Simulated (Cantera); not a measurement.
A closed system holds: 1 mol CHF3, 0.017 mol Si, 0.68 mol H2, 0.024 mol CH4, equilibrated at 1877 °C and 6100 Pa.

Method: chemical equilibrium by Gibbs-energy minimisation in Cantera with the NASA 1993 tables (ideal gas, pure condensed phases). Candidate condensed phases: C, C6H6, C7H8, C8H18, Si, SiC; 113 gas species. Gases not in the tables: C2F6 and larger saturated fluorocarbons. The numbers say what is thermodynamically allowed, not how fast it happens.

Base state: HF 0.926, CF4 0.0284, CF2 0.0241, F 0.0143, SiF4 0.00640, CF3 0.00104, CF 0.000132, H 1.37e-5 (mole fractions); condensed: C(graphite).

Q: What changes in the equilibrium state with this change: temperature from 1877 °C to 1550 °C?

A: 
```tsv
species	before	after
HF	0.926	0.946
CF4	0.0284	0.0446
SiF4	0.00640	0.00655
CF2	0.0241	0.00190
F	0.0143	0.000666
CF	0.000132	1.18e-6
H	1.37e-5	8.20e-7
C(graphite), mol	0.882	0.903
```
